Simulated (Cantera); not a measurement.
**Reactions in the system Ca-F-N**

Standard-state values (1 bar) from the NASA 1993 polynomials, evaluated with Cantera. Values are per mole of reaction as written; species without (g) are pure solids or liquids, kept so even where they would boil at 1 bar.

3 Ca + 2 NF3(g) ⇌ N2(g) + 3 CaF2

```csv
T (K),ΔH° (kJ),ΔS° (J/K),ΔG° (kJ),log10 K,condensed phases
948,-3392.5,-210.4,-3193.0,175.93,"Ca(s), CaF2(s)"
1048,-3388.0,-205.9,-3172.2,158.11,"Ca(s), CaF2(s)"
1148,-3409.2,-224.8,-3151.1,143.37,"Ca(l), CaF2(s)"
1248,-3404.6,-221.0,-3128.8,130.95,"Ca(l), CaF2(s)"
1348,-3399.1,-216.8,-3106.9,120.39,"Ca(l), CaF2(s)"
1448,-3377.0,-201.2,-3085.7,111.31,"Ca(l), CaF2(s)"
```
